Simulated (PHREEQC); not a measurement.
Part of a PHREEQC output (Pitzer model, pitzer.dat) (species under 1e-09 mol/kgw left out):

```
Initial solution 1.

-----------------------------Solution composition------------------------------

	Elements           Molality       Moles

	C(4)              5.300e-02   5.300e-02
	Cl                1.100e+00   1.100e+00
	Na                1.693e+00   1.693e+00
	S(6)              2.700e-01   2.700e-01

----------------------------Description of solution----------------------------

                                       pH  =   7.521      Charge balance
                                       pe  =   4.000
    Specific Conductance (µS/cm,  61°C)  = 191718
                        Density (g/cm³)  =   1.05608
                               Volume (L)  =   1.04828
                        Activity of water  =   0.951
                 Ionic strength (mol/kgw)  =   1.964e+00
                       Mass of water (kg)  =   1.000e+00
                 Total alkalinity (eq/kg)  =   5.300e-02
                       Total CO2 (mol/kg)  =   5.300e-02
                       Temperature (°C)  =  61.00
                  Electrical balance (eq)  =   8.774e-10
 Percent error, 100*(Cat-|An|)/(Cat+|An|)  =   0.00
                               Iterations  =  13
                         Gamma iterations  =   4
                      Osmotic coefficient  =   0.88986
                         Density of water  =   0.98267
                                  Total H  = 1.110636e+02
                                  Total O  = 5.674431e+01

----------------------------Distribution of species----------------------------

                                                    MacInnes  MacInnes
                                MacInnes       Log       Log       Log    mole V
   Species          Molality    Activity  Molality  Activity     Gamma  cm³/mol

   OH-             6.263e-06   3.214e-06    -5.203    -5.493    -0.290     -0.02
   H+              4.069e-08   3.015e-08    -7.390    -7.521    -0.130      0.00
   H2O             5.551e+01   9.513e-01     1.744    -0.022     0.000     18.33
C(4)          5.300e-02
   HCO3-           5.118e-02   2.052e-02    -1.291    -1.688    -0.397     29.81
   CO2             9.109e-04   1.242e-03    -3.041    -2.906     0.135     36.25
   CO3-2           9.049e-04   4.794e-05    -3.043    -4.319    -1.276      3.13
Cl            1.100e+00
   Cl-             1.100e+00   6.380e-01     0.041    -0.195    -0.237     19.58
Na            1.693e+00
   Na+             1.693e+00   1.084e+00     0.229     0.035    -0.194      0.98
S(6)          2.700e-01
   SO4-2           2.700e-01   1.142e-02    -0.569    -1.942    -1.374     21.85
   HSO4-           1.878e-07   9.440e-08    -6.726    -7.025    -0.299     42.89

------------------------------Saturation indices-------------------------------

  Phase               SI** log IAP   log K(334 K,   1 atm)

  Burkeite         -7.22     -7.99   -0.77  Na6CO3(SO4)2
  CO2(g)           -1.12     -2.91   -1.79  CO2
  H2O(g)           -0.71     -0.02    0.69  H2O
  Halite           -1.78     -0.16    1.62  NaCl
  Mirabilite       -1.99     -2.09   -0.10  Na2SO4:10H2O
  Nahcolite        -1.06    -11.81  -10.74  NaHCO3
  Natron           -3.64     -4.47   -0.82  Na2CO3:10H2O
  Thenardite       -1.39     -1.87   -0.48  Na2SO4
  Trona            -4.71    -16.10  -11.38  Na3H(CO3)2:2H2O

**For a gas, SI = log10(fugacity). Fugacity = pressure * phi / 1 atm.
  For ideal gases, phi = 1.
```

Question: What share of the C does its main species hold, and what mean charge does dissolved C carry?

Answer: HCO3- holds 97 % of the C; over all its species the charge per C is -1.00.

No solid was allowed to form. Species that the database lacks are ignored. In brines, pH and single-ion activities rest on the MacInnes convention. At this temperature some constants are extrapolated from 25 °C, and those without enthalpy data are left unchanged. Rows of some solids may be left out of the saturation table. The pe isn't typed and stays at its default of 4, so the indices of metals, sulfur and redox gases mean little. Solids whose constants lack an enthalpy keep their 25 °C log K in the table.
